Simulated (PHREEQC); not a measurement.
PHREEQC input (ion-association model, wateq4f.dat):

```
SOLUTION 1
  temp 52
  units mg/kgw
  pH 3.57
  pe 11
  Na 2240
  K 919
  Ca 52.1
  Mg 125
  Cl 1670 charge
  S(6) 4210 as SO4
  Zn 34.5
  Sr 2.9
  B 0.233
  Al 2.49
  Cu(2) 46.1
  Fe(3) 2.41
END
```

Output (species under 1e-10 mol/kgw left out):

```
Initial solution 1.

-----------------------------Solution composition------------------------------

	Elements           Molality       Moles

	Al                9.229e-05   9.229e-05
	B                 2.155e-05   2.155e-05
	Ca                1.300e-03   1.300e-03
	Cl                5.009e-02   5.009e-02  Charge balance
	Cu(2)             7.255e-04   7.255e-04
	Fe(3)             4.315e-05   4.315e-05
	K                 2.350e-02   2.350e-02
	Mg                5.141e-03   5.141e-03
	Na                9.743e-02   9.743e-02
	S(6)              4.382e-02   4.382e-02
	Sr                3.310e-05   3.310e-05
	Zn                5.278e-04   5.278e-04

----------------------------Description of solution----------------------------

                                       pH  =   3.570
                                       pe  =  11.000
                        Activity of water  =   0.996
                 Ionic strength (mol/kgw)  =   1.564e-01
                       Mass of water (kg)  =   1.000e+00
                 Total alkalinity (eq/kg)  =  -1.027e-03
                       Temperature (°C)  =  52.00
                  Electrical balance (eq)  =   1.189e-13
 Percent error, 100*(Cat-|An|)/(Cat+|An|)  =   0.00
                               Iterations  =   8
                                  Total H  = 1.110135e+02
                                  Total O  = 5.568163e+01

----------------------------Distribution of species----------------------------

                                               Log       Log       Log    mole V
   Species          Molality    Activity  Molality  Activity     Gamma  cm³/mol

   H+              3.366e-04   2.692e-04    -3.473    -3.570    -0.097      0.00
   OH-             3.084e-10   2.207e-10    -9.511    -9.656    -0.145     (0)
   H2O             5.551e+01   9.964e-01     1.744    -0.002     0.000     18.25
Al            9.229e-05
   AlSO4+          6.220e-05   4.576e-05    -4.206    -4.339    -0.133     (0)
   Al(SO4)2-       2.115e-05   1.556e-05    -4.675    -4.808    -0.133     (0)
   Al+3            8.202e-06   1.096e-06    -5.086    -5.960    -0.874     (0)
   AlOH+2          6.662e-07   2.125e-07    -6.176    -6.673    -0.496     (0)
   Al(OH)2+        6.116e-08   4.596e-08    -7.214    -7.338    -0.124     (0)
   AlHSO4+2        4.868e-09   1.512e-09    -8.313    -8.820    -0.508     (0)
   Al(OH)3         1.260e-10   1.306e-10    -9.900    -9.884     0.016     (0)
B             2.155e-05
   H3BO3           2.155e-05   2.234e-05    -4.666    -4.651     0.016     (0)
   H2BO3-          1.084e-10   7.506e-11    -9.965   -10.125    -0.160     (0)
Ca            1.300e-03
   Ca+2            7.381e-04   2.409e-04    -3.132    -3.618    -0.486     (0)
   CaSO4           5.600e-04   5.805e-04    -3.252    -3.236     0.016     (0)
   CaHSO4+         1.857e-06   1.386e-06    -5.731    -5.858    -0.127     (0)
Cl            5.009e-02
   Cl-             5.000e-02   3.597e-02    -1.301    -1.444    -0.143     (0)
   CuCl+           5.728e-05   4.159e-05    -4.242    -4.381    -0.139     (0)
   ZnCl+           3.189e-05   2.315e-05    -4.496    -4.635    -0.139     (0)
   CuCl2           1.013e-06   1.050e-06    -5.994    -5.979     0.016     (0)
   ZnCl2           9.292e-07   9.633e-07    -6.032    -6.016     0.016     (0)
   FeCl+2          3.094e-07   9.518e-08    -6.509    -7.021    -0.512     (0)
   ZnCl3-          6.213e-08   4.511e-08    -7.207    -7.346    -0.139     (0)
   FeCl2+          9.346e-09   6.977e-09    -8.029    -8.156    -0.127     (0)
   ZnCl4-2         3.217e-09   9.895e-10    -8.493    -9.005    -0.512     (0)
   ZnOHCl          3.414e-10   3.539e-10    -9.467    -9.451     0.016     (0)
   CuCl3-          2.862e-10   2.078e-10    -9.543    -9.682    -0.139     (0)
Cu(2)         7.255e-04
   Cu+2            3.810e-04   1.278e-04    -3.419    -3.893    -0.474     (0)
   CuSO4           2.862e-04   2.967e-04    -3.543    -3.528     0.016     (0)
   CuCl+           5.728e-05   4.159e-05    -4.242    -4.381    -0.139     (0)
   CuCl2           1.013e-06   1.050e-06    -5.994    -5.979     0.016     (0)
   CuOH+           6.517e-09   4.731e-09    -8.186    -8.325    -0.139     (0)
   Cu2(OH)2+2      3.684e-10   1.144e-10    -9.434    -9.941    -0.508     (0)
   CuCl3-          2.862e-10   2.078e-10    -9.543    -9.682    -0.139     (0)
Fe(3)         4.315e-05
   Fe(OH)2+        1.712e-05   1.287e-05    -4.767    -4.891    -0.124     (0)
   FeOH+2          1.334e-05   4.104e-06    -4.875    -5.387    -0.512     (0)
   FeSO4+          9.755e-06   7.265e-06    -5.011    -5.139    -0.128     (0)
   Fe(SO4)2-       2.247e-06   1.678e-06    -5.648    -5.775    -0.127     (0)
   FeCl+2          3.094e-07   9.518e-08    -6.509    -7.021    -0.512     (0)
   Fe+3            2.993e-07   3.997e-08    -6.524    -7.398    -0.874     (0)
   FeHSO4+2        1.860e-08   5.777e-09    -7.731    -8.238    -0.508     (0)
   Fe2(OH)2+4      1.750e-08   1.630e-10    -7.757    -9.788    -2.031     (0)
   Fe(OH)3         1.741e-08   1.805e-08    -7.759    -7.743     0.016     (0)
   FeCl2+          9.346e-09   6.977e-09    -8.029    -8.156    -0.127     (0)
K             2.350e-02
   K+              2.138e-02   1.538e-02    -1.670    -1.813    -0.143     (0)
   KSO4-           2.123e-03   1.595e-03    -2.673    -2.797    -0.124     (0)
Mg            5.141e-03
   MgSO4           3.015e-03   3.126e-03    -2.521    -2.505     0.016     (0)
   Mg+2            2.126e-03   7.353e-04    -2.672    -3.134    -0.461     (0)
   MgOH+           1.203e-10   9.244e-11    -9.920   -10.034    -0.114     (0)
Na            9.743e-02
   Na+             9.229e-02   6.884e-02    -1.035    -1.162    -0.127     (0)
   NaSO4-          5.147e-03   3.868e-03    -2.288    -2.412    -0.124     (0)
S(6)          4.382e-02
   SO4-2           3.161e-02   9.583e-03    -1.500    -2.018    -0.518     (0)
   NaSO4-          5.147e-03   3.868e-03    -2.288    -2.412    -0.124     (0)
   MgSO4           3.015e-03   3.126e-03    -2.521    -2.505     0.016     (0)
   KSO4-           2.123e-03   1.595e-03    -2.673    -2.797    -0.124     (0)
   HSO4-           6.505e-04   4.786e-04    -3.187    -3.320    -0.133     (0)
   CaSO4           5.600e-04   5.805e-04    -3.252    -3.236     0.016     (0)
   CuSO4           2.862e-04   2.967e-04    -3.543    -3.528     0.016     (0)
   ZnSO4           2.104e-04   2.182e-04    -3.677    -3.661     0.016     (0)
   AlSO4+          6.220e-05   4.576e-05    -4.206    -4.339    -0.133     (0)
   Zn(SO4)2-2      4.521e-05   1.404e-05    -4.345    -4.853    -0.508     (0)
   Al(SO4)2-       2.115e-05   1.556e-05    -4.675    -4.808    -0.133     (0)
   SrSO4           1.465e-05   1.518e-05    -4.834    -4.819     0.016     (0)
   FeSO4+          9.755e-06   7.265e-06    -5.011    -5.139    -0.128     (0)
   Fe(SO4)2-       2.247e-06   1.678e-06    -5.648    -5.775    -0.127     (0)
   CaHSO4+         1.857e-06   1.386e-06    -5.731    -5.858    -0.127     (0)
   FeHSO4+2        1.860e-08   5.777e-09    -7.731    -8.238    -0.508     (0)
   AlHSO4+2        4.868e-09   1.512e-09    -8.313    -8.820    -0.508     (0)
Sr            3.310e-05
   Sr+2            1.845e-05   6.071e-06    -4.734    -5.217    -0.483     (0)
   SrSO4           1.465e-05   1.518e-05    -4.834    -4.819     0.016     (0)
Zn            5.278e-04
   Zn+2            2.392e-04   8.026e-05    -3.621    -4.096    -0.474     (0)
   ZnSO4           2.104e-04   2.182e-04    -3.677    -3.661     0.016     (0)
   Zn(SO4)2-2      4.521e-05   1.404e-05    -4.345    -4.853    -0.508     (0)
   ZnCl+           3.189e-05   2.315e-05    -4.496    -4.635    -0.139     (0)
   ZnCl2           9.292e-07   9.633e-07    -6.032    -6.016     0.016     (0)
   ZnCl3-          6.213e-08   4.511e-08    -7.207    -7.346    -0.139     (0)
   ZnCl4-2         3.217e-09   9.895e-10    -8.493    -9.005    -0.512     (0)
   ZnOH+           2.854e-09   2.131e-09    -8.545    -8.671    -0.127     (0)
   ZnOHCl          3.414e-10   3.539e-10    -9.467    -9.451     0.016     (0)

------------------------------Saturation indices-------------------------------

  Phase               SI** log IAP   log K(325 K,   1 atm)

  Al(OH)3(a)       -4.44      4.74    9.19  Al(OH)3
  AlumK            -7.10    -11.83   -4.73  KAl(SO4)2:12H2O
  Alunite           2.14     -2.32   -4.46  KAl3(SO4)2(OH)6
  Antlerite        -7.72      0.57    8.29  Cu3(OH)4SO4
  Atacamite        -4.73      1.47    6.20  Cu2(OH)3Cl
  Basaluminite    -12.88      9.82   22.70  Al4(OH)10SO4
  Bianchite        -4.35     -6.12   -1.77  ZnSO4:6H2O
  Boehmite         -2.12      4.75    6.87  AlOOH
  Brochantite     -11.52      3.82   15.34  Cu4(OH)6SO4
  Brucite         -11.19      4.00   15.19  Mg(OH)2
  Celestite        -0.49     -7.24   -6.75  SrSO4
  Chalcanthite     -3.37     -5.92   -2.55  CuSO4:5H2O
  Cu(OH)2          -4.47      3.24    7.71  Cu(OH)2
  CuOCuSO4        -12.03     -2.67    9.36  CuO:CuSO4
  CuSO4            -7.82     -5.91    1.91  CuSO4
  Diaspore         -0.63      4.75    5.38  AlOOH
  Epsomite         -3.19     -5.16   -1.97  MgSO4:7H2O
  Fe(OH)2.7Cl.3     4.84      1.80   -3.04  Fe(OH)2.7Cl0.3
  Fe(OH)3(a)       -1.58      3.31    4.89  Fe(OH)3
  Gibbsite         -1.98      4.74    6.72  Al(OH)3
  Goethite          5.19      3.31   -1.88  FeOOH
  Goslarite        -4.37     -6.12   -1.76  ZnSO4:7H2O
  Gypsum           -1.01     -5.64   -4.63  CaSO4:2H2O
  H2(g)           -29.14    -32.40   -3.26  H2
  H2O(g)           -0.87     -0.00    0.87  H2O
  Halite           -4.24     -2.61    1.64  NaCl
  Hematite         12.50      6.62   -5.89  Fe2O3
  Jarosite(ss)      2.86     -6.97   -9.83  (K0.77Na0.03H0.2)Fe3(SO4)2(OH)6
  Jarosite-K        4.48     -6.63  -11.11  KFe3(SO4)2(OH)6
  Jarosite-Na       1.50     -5.98   -7.48  NaFe3(SO4)2(OH)6
  JarositeH         0.35     -8.39   -8.75  (H3O)Fe3(SO4)2(OH)6
  Jurbanite        -1.18     -4.41   -3.23  AlOHSO4
  Langite         -10.56      3.82   14.38  Cu4(OH)6SO4:H2O
  Maghemite         0.23      6.62    6.39  Fe2O3
  Melanothallite   -9.76     -6.78    2.98  CuCl2
  Mirabilite       -4.40     -4.36    0.04  Na2SO4:10H2O
  O2(g)           -16.56    -19.60   -3.04  O2
  Portlandite     -17.39      3.52   20.91  Ca(OH)2
  Tenorite         -3.45      3.24    6.69  CuO
  Thenardite       -4.13     -4.34   -0.21  Na2SO4
  Zincite(c)       -6.77      3.04    9.81  ZnO
  Zincosite        -7.96     -6.11    1.84  ZnSO4
  Zn(OH)2-a        -9.41      3.04   12.45  Zn(OH)2
  Zn(OH)2-b        -8.71      3.04   11.75  Zn(OH)2
  Zn(OH)2-c        -9.16      3.04   12.20  Zn(OH)2
  Zn(OH)2-e        -8.46      3.04   11.50  Zn(OH)2
  Zn(OH)2-g        -8.67      3.04   11.71  Zn(OH)2
  Zn2(OH)2SO4     -10.57     -3.07    7.50  Zn2(OH)2SO4
  Zn2(OH)3Cl      -14.13      1.07   15.20  Zn2(OH)3Cl
  Zn3O(SO4)2      -24.43     -9.19   15.25  ZnO:2ZnSO4
  Zn4(OH)6SO4     -25.39      3.01   28.40  Zn4(OH)6SO4
  Zn5(OH)8Cl2     -33.32      5.18   38.50  Zn5(OH)8Cl2
  ZnCl2           -12.95     -6.98    5.97  ZnCl2
  ZnMetal         -49.61    -26.10   23.52  Zn
  ZnO(a)           -8.27      3.04   11.31  ZnO
  ZnSO4:H2O        -4.90     -6.12   -1.22  ZnSO4:H2O

**For a gas, SI = log10(fugacity). Fugacity = pressure * phi / 1 atm.
  For ideal gases, phi = 1.
```

This is a speciation only: nothing precipitates in the calculation. Saturation is exceeded, for instance for Jarosite-K, Jarosite-Na; the values hold only as long as no solid forms. Species that the database lacks are ignored. Away from 25 °C the constants follow the database's enthalpies or fits; those with neither stay at their 25 °C values. Rows of some solids may be left out of the saturation table. Solids whose constants lack an enthalpy keep their 25 °C log K in the table.
